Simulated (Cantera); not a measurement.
Cantera run, input and output.

```python
import numpy as np
import cantera as ct

gas = ct.Solution("gri30.yaml")
gas.TPX = 1750, 1600000, {'C2H4': 1, 'O2': 3.66, 'N2': 13.8}
reactor = ct.IdealGasReactor(gas, energy="on", clone=False)
net = ct.ReactorNet([reactor])
net.rtol, net.atol = 1e-08, 1e-16
show = ['C2H4', 'O2', 'HO2', 'C2H6', 'C2H', 'CH3']
times = np.geomspace(6e-06, 1, 10)

steps = ct.SolutionArray(gas, extra=["t"])
rows = []
print(f"{'t/s':>10s}{'T/K':>9s}{'P/Pa':>11s}" + "".join(f"{s:>11s}" for s in show))
for t in times:
    while net.time < t:
        t_next = net.step()
        steps.append(gas.state, t=t_next)
    rows.append([np.interp(t, steps.t, y) for y in (steps.T, steps.P, *steps(*show).X.T)])
    print(f"{t:10.3e}{rows[-1][0]:9.1f}{rows[-1][1]:11.4g}" + "".join(f"{x:11.3e}" for x in rows[-1][2:]))
rate = np.gradient(steps.T, steps.t)
print("integrator steps:", len(steps.t))
if steps.T.max() > steps.T[0] + 200:
    print(f"time of steepest temperature rise: {steps.t[rate.argmax()]:.4e} s")
gas.TPX = 1750, 1600000, {'C2H4': 1, 'O2': 3.66, 'N2': 13.8}
gas.equilibrate("UV")
print(f"equilibrium (UV): T = {gas.T:.1f} K  " + "  ".join(f"{s} {gas[s].X[0]:.3e}" for s in show))
```

Result:

```
       t/s      T/K       P/Pa       C2H4         O2        HO2       C2H6        C2H        CH3
 6.000e-06   3265.9  3.109e+06  7.535e-21  4.533e-02  4.484e-05  2.086e-26  6.973e-17  5.142e-13
 2.282e-05   3245.3  3.086e+06  7.989e-21  3.970e-02  3.943e-05  2.356e-26  6.361e-17  5.206e-13
 8.681e-05   3239.2  3.079e+06  8.142e-21  3.811e-02  3.791e-05  2.447e-26  6.195e-17  5.230e-13
 3.302e-04   3239.2  3.079e+06  8.142e-21  3.811e-02  3.790e-05  2.447e-26  6.194e-17  5.230e-13
 1.256e-03   3239.2  3.079e+06  8.142e-21  3.811e-02  3.790e-05  2.447e-26  6.194e-17  5.230e-13
 4.777e-03   3239.2  3.079e+06  8.142e-21  3.811e-02  3.790e-05  2.447e-26  6.194e-17  5.230e-13
 1.817e-02   3239.2  3.079e+06  8.142e-21  3.811e-02  3.790e-05  2.447e-26  6.194e-17  5.230e-13
 6.912e-02   3239.2  3.079e+06  8.142e-21  3.811e-02  3.790e-05  2.447e-26  6.194e-17  5.230e-13
 2.629e-01   3239.2  3.079e+06  8.142e-21  3.811e-02  3.790e-05  2.447e-26  6.194e-17  5.230e-13
 1.000e+00   3239.2  3.079e+06  8.142e-21  3.811e-02  3.790e-05  2.447e-26  6.194e-17  5.230e-13
integrator steps: 1578
time of steepest temperature rise: 1.2319e-06 s
equilibrium (UV): T = 3239.2 K  C2H4 9.112e-21  O2 3.811e-02  HO2 3.790e-05  C2H6 4.416e-26  C2H 6.473e-17  CH3 6.915e-13
```

Cantera simulation using GRI-Mech 3.0 (53 species, 325 reactions); the numbers are that mechanism's predictions, not measurements. GRI-Mech 3.0 was tuned for natural gas; its chemistry of ethylene as a main component is partial and can be far from experiment. The pressure lies above the range GRI-Mech 3.0 was tuned for (to about 10 atm). Above 3000 K some thermodynamic fits are extrapolated.
